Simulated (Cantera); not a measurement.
A Cantera script and what it prints.

```python
import numpy as np
import cantera as ct

gas_names = [...]  # 151 gases of nasa_gas.yaml made of C, H, N, O, Si
cond_names = """
    C(gr) C6H6(L) C7H8(L) C8H18(L),n-octa H2O(s) H2O(L) Si(cr) Si(L) SiC(b) SiO2(Lqz) SiO2(hqz) SiO2(L)
    Si2N2O(s) Si3N4(a)
""".split()


# ... load() reads the species with a 1 bar reference pressure and builds the phases ...
atoms = {
    'TEOS': {'Si': 1, 'C': 8, 'H': 20, 'O': 4},
    'NO': {'N': 1, 'O': 1},
    'N2': {'N': 2},
}
top_T = {'C(gr)': 4500, 'SiC(b)': 3050, 'Si2N2O(s)': 2100, 'Si3N4(a)': 2400}  # K; cautious upper limits of use, not melting points


# ... equilibrate(T, P, feed) seeds the gas with the atoms and calls Mixture.equilibrate('TP', solver="vcs", rtol=1e-11, max_steps=5000) ...
results = []
P = 38  # Pa
for T in [500, 600, 700, 800, 900, 1000, 1100, 1200, 1300, 1400, 1500, 1600, 1700, 1800]:
    for m in [2.7, 3.7, 4.9, 6.5, 8.8, 12, 16, 21, 28, 38, 50, 67]:
        feed = {'TEOS': 1, 'NO': 0.15, 'N2': m}  # mol
        mix = equilibrate(T, P, feed)
        results.append((T, P, feed, dict(zip(mix.species_names, mix.species_moles))))

for T, P, feed, n in results:
    print(f"{T:7g} {feed['N2']:10.4g}  " + (" + ".join(c for c in cond_names if n.get(c, 0) > 1e-12) or "gas only"))
```

It prints:

```
    500        2.7  C(gr) + SiO2(Lqz)
    500        3.7  C(gr) + SiO2(Lqz)
    500        4.9  C(gr) + SiO2(Lqz)
    500        6.5  C(gr) + SiO2(Lqz)
    500        8.8  C(gr) + SiO2(Lqz)
    500         12  C(gr) + SiO2(Lqz)
    500         16  C(gr) + SiO2(Lqz)
    500         21  C(gr) + SiO2(Lqz)
    500         28  C(gr) + SiO2(Lqz)
    500         38  C(gr) + SiO2(Lqz)
    500         50  C(gr) + SiO2(Lqz)
    500         67  C(gr) + SiO2(Lqz)
    600        2.7  C(gr) + SiO2(Lqz)
    600        3.7  C(gr) + SiO2(Lqz)
    600        4.9  C(gr) + SiO2(Lqz)
    600        6.5  C(gr) + SiO2(Lqz)
    600        8.8  C(gr) + SiO2(Lqz)
    600         12  C(gr) + SiO2(Lqz)
    600         16  C(gr) + SiO2(Lqz)
    600         21  C(gr) + SiO2(Lqz)
    600         28  C(gr) + SiO2(Lqz)
    600         38  C(gr) + SiO2(Lqz)
    600         50  C(gr) + SiO2(Lqz)
    600         67  C(gr) + SiO2(Lqz)
    700        2.7  C(gr) + SiO2(Lqz)
    700        3.7  C(gr) + SiO2(Lqz)
    700        4.9  C(gr) + SiO2(Lqz)
    700        6.5  C(gr) + SiO2(Lqz)
    700        8.8  C(gr) + SiO2(Lqz)
    700         12  C(gr) + SiO2(Lqz)
    700         16  C(gr) + SiO2(Lqz)
    700         21  C(gr) + SiO2(Lqz)
    700         28  C(gr) + SiO2(Lqz)
    700         38  C(gr) + SiO2(Lqz)
    700         50  C(gr) + SiO2(Lqz)
    700         67  C(gr) + SiO2(Lqz)
    800        2.7  C(gr) + SiO2(Lqz)
    800        3.7  C(gr) + SiO2(Lqz)
    800        4.9  C(gr) + SiO2(Lqz)
    800        6.5  C(gr) + SiO2(Lqz)
    800        8.8  C(gr) + SiO2(Lqz)
    800         12  C(gr) + SiO2(Lqz)
    800         16  C(gr) + SiO2(Lqz)
    800         21  C(gr) + SiO2(Lqz)
    800         28  C(gr) + SiO2(Lqz)
    800         38  C(gr) + SiO2(Lqz)
    800         50  C(gr) + SiO2(Lqz)
    800         67  C(gr) + SiO2(Lqz)
    900        2.7  C(gr) + SiO2(hqz)
    900        3.7  C(gr) + SiO2(hqz)
    900        4.9  C(gr) + SiO2(hqz)
    900        6.5  C(gr) + SiO2(hqz)
    900        8.8  C(gr) + SiO2(hqz)
    900         12  C(gr) + SiO2(hqz)
    900         16  C(gr) + SiO2(hqz)
    900         21  C(gr) + SiO2(hqz)
    900         28  C(gr) + SiO2(hqz)
    900         38  C(gr) + SiO2(hqz)
    900         50  C(gr) + SiO2(hqz)
    900         67  C(gr) + SiO2(hqz)
   1000        2.7  C(gr) + SiO2(hqz)
   1000        3.7  C(gr) + SiO2(hqz)
   1000        4.9  C(gr) + SiO2(hqz)
   1000        6.5  C(gr) + SiO2(hqz)
   1000        8.8  C(gr) + SiO2(hqz)
   1000         12  C(gr) + SiO2(hqz)
   1000         16  C(gr) + SiO2(hqz)
   1000         21  C(gr) + SiO2(hqz)
   1000         28  C(gr) + SiO2(hqz) + Si2N2O(s)
   1000         38  C(gr) + SiO2(hqz) + Si2N2O(s)
   1000         50  C(gr) + Si2N2O(s)
   1000         67  C(gr) + Si2N2O(s)
   1100        2.7  C(gr) + Si2N2O(s)
   1100        3.7  C(gr) + Si2N2O(s)
   1100        4.9  C(gr) + Si2N2O(s)
   1100        6.5  C(gr) + Si2N2O(s)
   1100        8.8  C(gr) + Si2N2O(s)
   1100         12  C(gr) + Si2N2O(s)
   1100         16  C(gr) + Si2N2O(s)
   1100         21  C(gr) + Si2N2O(s)
   1100         28  C(gr) + Si2N2O(s)
   1100         38  C(gr) + Si2N2O(s)
   1100         50  C(gr) + Si2N2O(s)
   1100         67  C(gr) + Si2N2O(s)
   1200        2.7  C(gr) + Si2N2O(s)
   1200        3.7  C(gr) + Si2N2O(s)
   1200        4.9  C(gr) + Si2N2O(s)
   1200        6.5  C(gr) + Si2N2O(s)
   1200        8.8  C(gr) + Si2N2O(s)
   1200         12  C(gr) + Si2N2O(s)
   1200         16  C(gr) + Si2N2O(s)
   1200         21  C(gr) + Si2N2O(s)
   1200         28  C(gr) + Si2N2O(s)
   1200         38  C(gr) + Si2N2O(s)
   1200         50  C(gr) + Si2N2O(s)
   1200         67  C(gr) + Si2N2O(s)
   1300        2.7  C(gr) + Si2N2O(s)
   1300        3.7  C(gr) + Si2N2O(s)
   1300        4.9  C(gr) + Si2N2O(s)
   1300        6.5  C(gr) + Si2N2O(s)
   1300        8.8  C(gr) + Si2N2O(s)
   1300         12  C(gr) + Si2N2O(s)
   1300         16  C(gr) + Si2N2O(s)
   1300         21  C(gr) + Si2N2O(s)
   1300         28  C(gr) + Si2N2O(s)
   1300         38  C(gr) + Si2N2O(s)
   1300         50  C(gr) + Si2N2O(s)
   1300         67  C(gr) + Si2N2O(s)
   1400        2.7  C(gr) + SiC(b)
   1400        3.7  C(gr) + SiC(b)
   1400        4.9  C(gr) + SiC(b)
   1400        6.5  C(gr) + SiC(b)
   1400        8.8  C(gr) + SiC(b)
   1400         12  C(gr) + SiC(b)
   1400         16  C(gr) + SiC(b)
   1400         21  C(gr) + SiC(b)
   1400         28  C(gr) + SiC(b)
   1400         38  C(gr) + SiC(b)
   1400         50  C(gr) + SiC(b)
   1400         67  C(gr) + SiC(b)
   1500        2.7  C(gr) + SiC(b)
   1500        3.7  C(gr) + SiC(b)
   1500        4.9  C(gr) + SiC(b)
   1500        6.5  C(gr) + SiC(b)
   1500        8.8  C(gr) + SiC(b)
   1500         12  C(gr) + SiC(b)
   1500         16  C(gr) + SiC(b)
   1500         21  C(gr) + SiC(b)
   1500         28  C(gr) + SiC(b)
   1500         38  C(gr) + SiC(b)
   1500         50  C(gr) + SiC(b)
   1500         67  C(gr) + SiC(b)
   1600        2.7  C(gr) + SiC(b)
   1600        3.7  C(gr) + SiC(b)
   1600        4.9  C(gr) + SiC(b)
   1600        6.5  C(gr) + SiC(b)
   1600        8.8  C(gr) + SiC(b)
   1600         12  C(gr) + SiC(b)
   1600         16  C(gr) + SiC(b)
   1600         21  C(gr) + SiC(b)
   1600         28  C(gr) + SiC(b)
   1600         38  C(gr) + SiC(b)
   1600         50  C(gr) + SiC(b)
   1600         67  C(gr) + SiC(b)
   1700        2.7  C(gr) + SiC(b)
   1700        3.7  C(gr) + SiC(b)
   1700        4.9  C(gr) + SiC(b)
   1700        6.5  C(gr) + SiC(b)
   1700        8.8  C(gr) + SiC(b)
   1700         12  C(gr) + SiC(b)
   1700         16  C(gr) + SiC(b)
   1700         21  C(gr) + SiC(b)
   1700         28  C(gr) + SiC(b)
   1700         38  C(gr) + SiC(b)
   1700         50  C(gr) + SiC(b)
   1700         67  C(gr) + SiC(b)
   1800        2.7  C(gr) + SiC(b)
   1800        3.7  C(gr) + SiC(b)
   1800        4.9  C(gr) + SiC(b)
   1800        6.5  C(gr) + SiC(b)
   1800        8.8  C(gr) + SiC(b)
   1800         12  C(gr) + SiC(b)
   1800         16  C(gr) + SiC(b)
   1800         21  C(gr) + SiC(b)
   1800         28  C(gr) + SiC(b)
   1800         38  C(gr) + SiC(b)
   1800         50  C(gr) + SiC(b)
   1800         67  C(gr) + SiC(b)
```

These are equilibrium values from Cantera (NASA tables, ideal gas, pure condensed phases), not measurements of a reactor. The feed counts by its element totals alone.
